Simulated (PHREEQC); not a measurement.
Consider water at 25 °C with 0.02 mol HCl, 5e-05 mol MnSO4 and 0.13 mol Fe2(SO4)3 per kg of water. Closed to the air; pH follows from the charge balance.

All values are PHREEQC results (ion-association model, phreeqc.dat), not measurements.

**Question.** Give the saturation index SI = log(IAP/K) of Fe(OH)3(a) (Fe(OH)3), Goethite (FeOOH), before anything precipitates. Which could form?

**Answer.** Fe(OH)3(a) -1.42; Goethite +4.48. Supersaturated: Goethite. (pH 2.22.)
